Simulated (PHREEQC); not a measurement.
Predominance of Ag at 25 °C: total Ag 4e-05 mol/kgw, in an inert sodium salt; pH is set by adding NaOH or an inert acid, and the ionic strength runs from 0.0012 to 0.14 mol/kgw over the map. No CO2 enters from the air. The second axis is pe, inside the stability field of water, with full redox equilibrium. The run lets Ag2O, AgMetal precipitate or redissolve, and no other solid.  Each point names the form that holds most of the Ag.

Computed with PHREEQC (ion-association model, wateq4f.dat).

Question: Which form predominates at each of these points? (1) pH 3, pe 15.5 (Eh 0.92 V); (2) pH 12, pe 3.5 (Eh 0.21 V); (3) pH 3, pe 0.5 (Eh 0.03 V); (4) pH 2, pe 12.5 (Eh 0.74 V).

Answer: (1) Ag+; (2) AgMetal (solid); (3) AgMetal (solid); (4) Ag+.

Phases and species missing from the database can't appear, and slow reactions may keep a real system off this map.
